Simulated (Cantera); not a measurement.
An isothermal, constant-pressure homogeneous reactor starts with CH3OH : O2 : N2 = 0.011 : 0.045 : 1 (molar parts), at 1375 K and 975 Torr.

Computed with Cantera and GRI-Mech 3.0 (53 species, 325 reactions). GRI-Mech 3.0 was tuned for natural gas; its chemistry of methanol as a main component is partial and can be far from experiment.

One state of this run: x CH3OH = <1e-12; x O2 = 0.0268; x C2H = <1e-12; x H2O2 = 3.05e-9; x CH2CO = <1e-12; x CH2O = <1e-12; x CH2 = <1e-12. x: mole fraction; the columns are a selection and need not sum to one.

### Question
Which value of t (s) does it belong to?
(A) 0.0397
(B) 0.00125
(C) 0.000222
(D) 7.00e-6

### Answer
A, 0.0397
